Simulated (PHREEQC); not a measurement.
PHREEQC input (ion-association model, phreeqc.dat):

```
SOLUTION 1
  temp 25
  units mol/kgw
  pH 7 charge
  S(6) 0.029
  N(5) 0.0012
  K 0.0012
  C(4) 0.009
END
```

Output:

```
Initial solution 1.

-----------------------------Solution composition------------------------------

	Elements           Molality       Moles

	C(4)              9.000e-03   9.000e-03
	K                 1.200e-03   1.200e-03
	N(5)              1.200e-03   1.200e-03
	S(6)              2.900e-02   2.900e-02

----------------------------Description of solution----------------------------

                                       pH  =   1.475      Charge balance
                                       pe  =   4.000
    Specific Conductance (µS/cm,  25°C)  = 14155
                        Density (g/cm³)  =   0.99913
                               Volume (L)  =   1.00424
                        Activity of water  =   0.999
                 Ionic strength (mol/kgw)  =   5.069e-02
                       Mass of water (kg)  =   1.000e+00
                 Total alkalinity (eq/kg)  =  -5.800e-02
                       Total CO2 (mol/kg)  =   9.000e-03
                       Temperature (°C)  =  25.00
                  Electrical balance (eq)  =   0.000e+00
 Percent error, 100*(Cat-|An|)/(Cat+|An|)  =   0.00
                               Iterations  =  10
                                  Total H  = 1.110704e+02
                                  Total O  = 5.564382e+01

----------------------------Distribution of species----------------------------

                                               Log       Log       Log    mole V
   Species          Molality    Activity  Molality  Activity     Gamma  cm³/mol

   H+              3.928e-02   3.352e-02    -1.406    -1.475    -0.069      0.00
   OH-             3.721e-13   3.016e-13   -12.429   -12.521    -0.091     -3.87
   H2O             5.551e+01   9.986e-01     1.744    -0.001     0.000     18.07
C(4)          9.000e-03
   CO2             8.997e-03   9.102e-03    -2.046    -2.041     0.005     34.43
   (CO2)2          1.503e-06   1.521e-06    -5.823    -5.818     0.005     68.87
   HCO3-           1.457e-07   1.206e-07    -6.837    -6.919    -0.082     24.98
   CO3-2           3.594e-16   1.688e-16   -15.444   -15.773    -0.328     -4.52
H(0)          1.572e-14
   H2              7.861e-15   7.953e-15   -14.105   -14.099     0.005     28.61
K             1.200e-03
   K+              1.162e-03   9.437e-04    -2.935    -3.025    -0.090      9.17
   KSO4-           3.774e-05   3.124e-05    -4.423    -4.505    -0.082     34.29
N(5)          1.200e-03
   NO3-            1.200e-03   9.665e-04    -2.921    -3.015    -0.094     29.68
O(0)          0.000e+00
   O2              0.000e+00   0.000e+00   -64.187   -64.182     0.005     30.40
S(6)          2.900e-02
   HSO4-           1.872e-02   1.535e-02    -1.728    -1.814    -0.086     40.46
   SO4-2           1.025e-02   4.712e-03    -1.989    -2.327    -0.337     15.24
   KSO4-           3.774e-05   3.124e-05    -4.423    -4.505    -0.082     34.29

------------------------------Saturation indices-------------------------------

  Phase               SI** log IAP   log K(298 K,   1 atm)

  CO2(g)           -0.57     -2.04   -1.47  CO2
  H2(g)           -11.00    -14.10   -3.10  H2
  H2O(g)           -1.50     -0.00    1.50  H2O
  O2(g)           -61.29    -64.18   -2.89  O2

**For a gas, SI = log10(fugacity). Fugacity = pressure * phi / 1 atm.
  For ideal gases, phi = 1.
```

This is a speciation only: nothing precipitates in the calculation. Rows of some solids may be left out of the saturation table. The pe isn't typed and stays at its default of 4, so the indices of metals, sulfur and redox gases mean little.
